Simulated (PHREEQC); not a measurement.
# Metal-bearing waste water: an equilibrium model

Solution (25 °C): 1.3 mmol/kgw Pb(NO3)2 and 0.32 mmol/kgw NaH2PO4. Closed to the air; pH follows from the charge balance.

Equilibrium calculation in PHREEQC: ion-association model, wateq4f.dat.

### Question
Give the saturation index SI = log(IAP/K) of Pb(OH)2 (Pb(OH)2), Hxypyromorphite (Pb5(PO4)3OH), Litharge (PbO), before anything precipitates. Which could form?

### Answer
Pb(OH)2 -0.78; Hxypyromorphite +14.82; Litharge -5.35. Supersaturated: Hxypyromorphite. (pH 5.20.)

H3PO4, which wateq4f.dat lacks, is added to it with the constant of phreeqc.dat. The database has no phosphate complexes of Pb.

A positive SI says that a solid can form, not how fast.
